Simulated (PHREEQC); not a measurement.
0.02 mol of Pyrite (FeS2) reacts with 1 kg of water holding 0.00011 mol Na2CO3 at 25 °C by the database's rate law, with log area 1 (m² per mol), exponents 0.67, 0.5 (O2) and -0.11 (H+). Oxygen alone is held at its pressure in air (log pO2 = -0.68). The system is closed to CO2. Only these solids could form: Fe(OH)3(a).

Equilibrium calculation in PHREEQC: ion-association model, phreeqc.dat.

| time (s) | pH | dissolved Fe (mol/kgw) | dissolved S (mol/kgw) | Fe(OH)3(a) (mol) |
|---|---|---|---|---|
| 8000 | 9.85 | 1.62e-7 | 4.11e-6 | 1.89e-6 |
| 12700 | 9.83 | 1.55e-7 | 6.50e-6 | 3.09e-6 |
| 20100 | ___ | ___ | 1.02e-5 | 4.98e-6 |
| 31800 | 9.73 | 1.27e-7 | 1.61e-5 | 7.91e-6 |
| 50500 | ___ | 1.01e-7 | 2.52e-5 | 1.25e-5 |
| 80000 | 9.33 | 6.36e-8 | 3.89e-5 | 1.94e-5 |
| 127000 | 7.66 | 2.60e-8 | ___ | 2.86e-5 |
| 201000 | 6.58 | 6.65e-8 | 7.54e-5 | ___ |
| 318000 | 5.79 | 3.01e-7 | 9.90e-5 | 4.92e-5 |
| 505000 | 4.53 | 5.53e-6 | 0.000127 | 5.82e-5 |
| 800000 | 4.08 | 1.81e-5 | 0.000164 | 6.38e-5 |
| 1270000 | 3.82 | 4.03e-5 | 0.000217 | 6.85e-5 |
| 2010000 | 3.62 | 7.86e-5 | 0.000297 | 6.97e-5 |
| 3180000 | 3.47 | 0.000145 | ___ | 6.36e-5 |
| 5050000 | 3.34 | 0.000257 | 0.000601 | 4.36e-5 |
| 8000000 | 3.24 | 0.000439 | 0.000882 | 2.31e-6 |

Q: Complete the blanks.

A: 
- 20100, pH: 9.79
- 20100, dissolved Fe (mol/kgw): 1.44e-7
- 50500, pH: 9.60
- 127000, dissolved S (mol/kgw): 5.72e-5
- 201000, Fe(OH)3(a) (mol): 3.76e-5
- 3180000, dissolved S (mol/kgw): 0.000417
